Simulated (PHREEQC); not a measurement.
0.75 mol of Quartz (SiO2) reacts with 1 kg of water at 80 °C by the database's rate law, with 6.1 m² per mol, salt factor 1. Oxygen alone is held at its pressure in air (log pO2 = -0.68). CO2 from the air is kept out. No other solid was allowed to form.

Base run: PHREEQC, ion-association model, phreeqc.dat. Each further column changes one thing. The table gives dissolved Si (mol/kgw).

```
time (s)      base  surface area ten times larger  temperature from 80 to 95 °C
--------  --------  -----------------------------  ----------------------------
60000      1.59e-6                        1.57e-5                       5.52e-6
95100      2.52e-6                        2.46e-5                       8.74e-6
239000     6.30e-6                        5.96e-5                       2.18e-5
379000     9.95e-6                        9.12e-5                       3.42e-5
600000     1.57e-5                       0.000137                       5.34e-5
1510000    3.85e-5                       0.000277                      0.000127
2390000    5.96e-5                       0.000361                      0.000190
6000000   0.000137                       0.000484                      0.000386
9510000   0.000199                       0.000502                      0.000506
1.51e7    0.000277                       0.000505                      0.000614
3.79e7    0.000436                       0.000505                      0.000710
6.00e7    0.000484                       0.000505                      0.000715
```

Away from 25 °C the constants follow the database's enthalpies or fits; those with neither stay at their 25 °C values.
